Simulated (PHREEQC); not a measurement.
**Reverse-osmosis permeate: an equilibrium model**

Synthetic water in mmol/kgw, 20 °C, pH 6.18, pe -1.8:

```csv
constituent,mmol/kgw
Na,0.122
K,0.0167
Ca,0.145
Mg,0.0258
Cl,0.133
S(6),0.11
Alkalinity (meq/kgw),0.134
N(-3),0.000245
Ba,0.00108
Mn(2),0.000576
```

Na is adjusted to close the charge balance.
Valence states are taken as typed.

All values are PHREEQC results (ion-association model, wateq4f.dat), not measurements.

Each row changes one thing in this solution. This is a speciation only: nothing precipitates in the calculation.

```csv
case,CO2 (mol/kgw),HCO3- (mol/kgw),CaSO4 (mol/kgw),Ba+2 (mol/kgw),MgSO4 (mol/kgw),CaHCO3+ (mol/kgw),SI of Barite (BaSO4),SI of Rhodochrosite (MnCO3)
as made,0.000208,0.000134,2.27e-6,1.04e-6,4.37e-7,1.99e-7,-0.01,-3.27
pH from 6.18 to 7.18 at the same alkalinity,2.06e-5,0.000133,2.27e-6,1.04e-6,4.37e-7,1.97e-7,-0.01,-2.28
N(-3) from 0.000245 to 0.000122 mmol/kgw,0.000208,0.000134,2.27e-6,1.04e-6,4.37e-7,1.99e-7,-0.01,-3.27
temperature from 20 to 35 °C at the same typed pH,0.000176,0.000134,2.57e-6,1.04e-6,6.27e-7,___,-0.24,-3.10
all concentrations times 2 at the same typed pH,0.000408,0.000268,8.01e-6,2.01e-6,1.54e-6,___,+0.53,___
```

Q: Some entries are withheld; supply them.

A: 
- temperature from 20 to 35 °C at the same typed pH, CaHCO3+ (mol/kgw): 2.43e-7
- all concentrations times 2 at the same typed pH, CaHCO3+ (mol/kgw): 7.45e-7
- all concentrations times 2 at the same typed pH, SI of Rhodochrosite (MnCO3): -2.71

Some of these states are supersaturated (in Barite, for instance).
